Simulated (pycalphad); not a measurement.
An equivalent pycalphad script:

```python
from pycalphad import Database, equilibrium, calculate, variables as v
import numpy as np
db = Database('COST507.tdb')
comps = ['TI', 'SI', 'VA']
phases = ['BCC_A2', 'DIAMOND_A4', 'HCP_A3', 'LIQUID', 'SI2TI', 'SI3TI5', 'SI4TI5', 'SITI', 'SITI3']
eq = equilibrium(db, comps, phases, {v.X('SI'): 0.0047, v.T: np.arange(2600, 499, -40), v.P: 101325, v.N: 1}, output=['HM', 'SM'])
```

CALPHAD calculation (pycalphad, COST 507 light-alloy database (1999)), 1 atm. The database dates from 1999; later assessments differ in places, in temperatures and in the compounds included. Phase fractions are per mole of atoms. Diffusion is slow at the low end, where real alloys seldom reach equilibrium.

Results at three of the temperatures:

```
T = 2120.00 K, P = 101325 Pa, N = 1 mol of atoms
G = -139343 J/mol, H = 77413 J/mol, S = 102.24 J/(mol K)  (SER reference)
chemical potentials (J/mol): Ti -138278, Si -364976
phase             fraction      x(Ti)      x(Si)
LIQUID              1.0000     0.9953     0.0047
```

```
T = 1800.00 K, P = 101325 Pa, N = 1 mol of atoms
G = -108649 J/mol, H = 49785 J/mol, S = 88.02 J/(mol K)  (SER reference)
chemical potentials (J/mol): Ti -107752, Si -298566
phase             fraction      x(Ti)      x(Si)
BCC_A2              1.0000     0.9953     0.0047
```

```
T = 1680.00 K, P = 101325 Pa, N = 1 mol of atoms
G = -98230 J/mol, H = 45609 J/mol, S = 85.62 J/(mol K)  (SER reference)
chemical potentials (J/mol): Ti -97336, Si -287514
phase             fraction      x(Ti)      x(Si)
BCC_A2              1.0000     0.9953     0.0047
```

Changes of the phase set, refined by bisection:

| T (°C) | phases above | phases below |
|---|---|---|
| 1659.1 | LIQUID | BCC_A2 + LIQUID |
| 1603.7 | BCC_A2 + LIQUID | BCC_A2 |
| 875.2 | BCC_A2 | BCC_A2 + HCP_A3 |
| 866.8 | BCC_A2 + HCP_A3 | HCP_A3 |
| 797.5 | HCP_A3 | HCP_A3 + SITI3 |

Database names, with the compositions (at.%) that they take in these runs: SITI3: Ti 75 Si 25. BCC_A2 is bcc; HCP_A3 is hcp.
